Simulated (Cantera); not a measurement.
An isothermal, constant-pressure homogeneous reactor starts with C2H6 : O2 : N2 = 0.014 : 0.0067 : 1 (molar parts), at 1000 K and 12.0 bar.

Computed with Cantera and GRI-Mech 3.0 (53 species, 325 reactions). GRI-Mech 3.0 stops at C3 and has no aromatics, soot or wall deposition, so with more carbon than oxygen in the feed, carbon stays in small species such as C2H2 where larger ones or solid carbon would form. The pressure lies above the range GRI-Mech 3.0 was tuned for (to about 10 atm).

x: mole fraction; the columns are a selection and need not sum to one.

```json
[
 {"t (s)": "3.00e-6", "x C2H6": "0.0137", "x O2": "0.00656", "x HO2": "<1e-12", "x NO2": "<1e-12", "x HCO": "<1e-12"},
 {"t (s)": "1.75e-5", "x C2H6": "0.0137", "x O2": "0.00656", "x HO2": "2.42e-11", "x NO2": "<1e-12", "x HCO": "<1e-12"},
 {"t (s)": "0.000102", "x C2H6": "0.0137", "x O2": "0.00656", "x HO2": "1.20e-9", "x NO2": "<1e-12", "x HCO": "<1e-12"},
 {"t (s)": "0.000594", "x C2H6": "0.0137", "x O2": "0.00656", "x HO2": "?", "x NO2": "<1e-12", "x HCO": "<1e-12"},
 {"t (s)": "0.00346", "x C2H6": "0.0137", "x O2": "0.00656", "x HO2": "1.14e-7", "x NO2": "<1e-12", "x HCO": "<1e-12"},
 {"t (s)": "0.0202", "x C2H6": "0.0137", "x O2": "0.00656", "x HO2": "5.68e-7", "x NO2": "<1e-12", "x HCO": "<1e-12"},
 {"t (s)": "0.118", "x C2H6": "0.0136", "x O2": "0.00651", "x HO2": "2.37e-6", "x NO2": "<1e-12", "x HCO": "<1e-12"},
 {"t (s)": "0.686", "x C2H6": "?", "x O2": "?", "x HO2": "?", "x NO2": "<1e-12", "x HCO": "3.19e-11"},
 {"t (s)": "4.00", "x C2H6": "0.00221", "x O2": "8.48e-12", "x HO2": "<1e-12", "x NO2": "<1e-12", "x HCO": "1.74e-12"}
]
```

**Question.** Fill in the missing entries.

**Answer.** 
- 0.000594, x HO2: 1.71e-8
- 0.686, x C2H6: 0.00319
- 0.686, x O2: 1.16e-6
- 0.686, x HO2: 3.34e-9
